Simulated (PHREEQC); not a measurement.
Metal-bearing waste water: an equilibrium model

A solution holds 0.12 mol FeCl3, 0.00066 mol ZnCl2 and 0.0047 mol NaH2PO4 per kg of water, at 25 °C. Closed to the air; pH follows from the charge balance.

Equilibrium calculation in PHREEQC: ion-association model, wateq4f.dat.

**Question.** Give the saturation index SI = log(IAP/K) of Halite (NaCl), Fe(OH)3(a) (Fe(OH)3), Hematite (Fe2O3), before anything precipitates. Which could form?

**Answer.** Halite -4.81; Fe(OH)3(a) -1.91; Hematite +9.98. Supersaturated: Hematite. (pH 1.87.)

H3PO4, which wateq4f.dat lacks, is added to it with the constant of phreeqc.dat. The database has no phosphate complexes of Zn.
